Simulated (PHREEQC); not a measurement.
Part of a PHREEQC output (ion-association model, wateq4f.dat) (species under 1e-09 mol/kgw left out):

```
Initial solution 1.

-----------------------------Solution composition------------------------------

	Elements           Molality       Moles

	Br                8.100e-04   8.100e-04
	Cu(2)             7.000e-01   7.000e-01
	K                 4.910e-03   4.910e-03
	N(5)              1.400e+00   1.400e+00
	S(6)              4.100e-03   4.100e-03

----------------------------Description of solution----------------------------

                                       pH  =   2.547      Charge balance
                                       pe  =   4.000
                        Activity of water  =   0.964
                 Ionic strength (mol/kgw)  =   2.103e+00
                       Mass of water (kg)  =   1.000e+00
                 Total alkalinity (eq/kg)  =  -4.100e-03
                       Temperature (°C)  =  51.00
                  Electrical balance (eq)  =   3.773e-16
 Percent error, 100*(Cat-|An|)/(Cat+|An|)  =   0.00
                               Iterations  =  12
                                  Total H  = 1.110165e+02
                                  Total O  = 5.972262e+01

----------------------------Distribution of species----------------------------

                                               Log       Log       Log    mole V
   Species          Molality    Activity  Molality  Activity     Gamma  cm³/mol

   H+              3.966e-03   2.838e-03    -2.402    -2.547    -0.145      0.00
   H2O             5.551e+01   9.641e-01     1.744    -0.016     0.000     18.24
Br            8.100e-04
   Br-             8.100e-04   8.499e-04    -3.092    -3.071     0.021     (0)
Cu(2)         7.000e-01
   Cu+2            6.975e-01   1.112e-01    -0.156    -0.954    -0.798     (0)
   CuSO4           2.476e-03   4.018e-03    -2.606    -2.396     0.210     (0)
   CuOH+           6.953e-07   3.777e-07    -6.158    -6.423    -0.265     (0)
   Cu2(OH)2+2      5.532e-07   6.706e-07    -6.257    -6.174     0.084     (0)
K             4.910e-03
   K+              4.903e-03   2.711e-03    -2.310    -2.567    -0.257     (0)
   KSO4-           7.125e-06   4.339e-06    -5.147    -5.363    -0.215     (0)
N(5)          1.400e+00
   NO3-            1.400e+00   6.742e-01     0.146    -0.171    -0.317     (0)
S(6)          4.100e-03
   CuSO4           2.476e-03   4.018e-03    -2.606    -2.396     0.210     (0)
   SO4-2           1.482e-03   1.501e-04    -2.829    -3.824    -0.994     (0)
   HSO4-           1.354e-04   7.702e-05    -3.869    -4.113    -0.245     (0)
   KSO4-           7.125e-06   4.339e-06    -5.147    -5.363    -0.215     (0)

------------------------------Saturation indices-------------------------------

  Phase               SI** log IAP   log K(324 K,   1 atm)

  Antlerite        -4.85      3.44    8.29  Cu3(OH)4SO4
  Brochantite      -7.79      7.55   15.34  Cu4(OH)6SO4
  Chalcanthite     -2.30     -4.86   -2.56  CuSO4:5H2O
  Cu(OH)2          -3.64      4.11    7.74  Cu(OH)2
  Cu2(OH)3NO3      -2.71      5.51    8.22  Cu2(OH)3NO3
  CuOCuSO4        -10.09     -0.65    9.44  CuO:CuSO4
  CuSO4            -6.72     -4.78    1.94  CuSO4
  H2(g)           -13.09    -16.35   -3.25  H2
  H2O(g)           -0.91     -0.02    0.89  H2O
  Langite          -6.93      7.53   14.46  Cu4(OH)6SO4:H2O
  O2(g)           -48.97    -52.00   -3.03  O2
  Tenorite         -2.60      4.12    6.72  CuO

**For a gas, SI = log10(fugacity). Fugacity = pressure * phi / 1 atm.
  For ideal gases, phi = 1.
```

Problem. What share of the S does its main species hold, and what mean charge does dissolved S carry?

Solution. CuSO4 holds 60 % of the S; over all its species the charge per S is -0.76.

Precipitation was switched off in this run. Ionic strength above about 0.7 mol/kgw puts this run outside the model's range. At this temperature some constants are extrapolated from 25 °C, and those without enthalpy data are left unchanged. Rows of some solids may be left out of the saturation table. The pe isn't typed and stays at its default of 4, so the indices of metals, sulfur and redox gases mean little. Solids whose constants lack an enthalpy keep their 25 °C log K in the table.
